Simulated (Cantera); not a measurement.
Input: 1 mol CHF₃, 0.039 mol F₂, equilibrated at 1773 K and 33.0 Pa.

Method: chemical equilibrium by Gibbs-energy minimisation in Cantera with the NASA 1993 tables (ideal gas, pure condensed phases). Candidate condensed phases: C, C₆H₆, C₇H₈, C₈H₁₈; 95 gas species. Gases not in the tables: C₂F₆ and larger saturated fluorocarbons. The numbers say what is thermodynamically allowed, not how fast it happens.

Base state: HF 0.630, CF₄ 0.299, CF₂ 0.0400, F 0.0297, CF₃ 0.00154, CF 3.87e-5 (mole fractions); condensed: C(graphite).

### Question
What changes in the equilibrium state with this change: F₂ from 0.039 to 1 mol?

### Answer
```tsv
species	before	after
HF	0.630	0.476
CF₄	0.299	0.451
F	0.0297	0.0479
CF₂	0.0400	0.0232
CF	3.87e-5	1.39e-5
CF₃	0.00154	0.00144
C(graphite), mol	0.460	0
```

### Question
What changes in the equilibrium state with this change: pressure from 33.0 Pa to 70000 Pa?

### Answer
| species | before | after |
|---|---|---|
| HF | 0.630 | 0.658 |
| CF₄ | 0.299 | 0.341 |
| CF₂ | 0.0400 | 0.000927 |
| F | 0.0297 | 9.83e-5 |
| CF | 3.87e-5 | 1.28e-7 |
| CHF₃ | 4.72e-7 | 2.43e-5 |
| CF₃ | 0.00154 | 0.000250 |
| C(graphite), mol | 0.460 | 0.480 |

### Question
What changes in the equilibrium state with this change: CHF₃ replaced by CCl₄?

### Answer
```csv
species,before,after
Cl,0,0.984
F,0.0297,0.00784
Cl₂,0,0.00414
HF,0.630,0
CF₄,0.299,0.00144
CF₂,0.0400,0.00278
ClF,0,6.40e-5
CF₃,0.00154,2.81e-5
CF,3.87e-5,1.02e-5
"C(graphite), mol",0.460,0.983
```
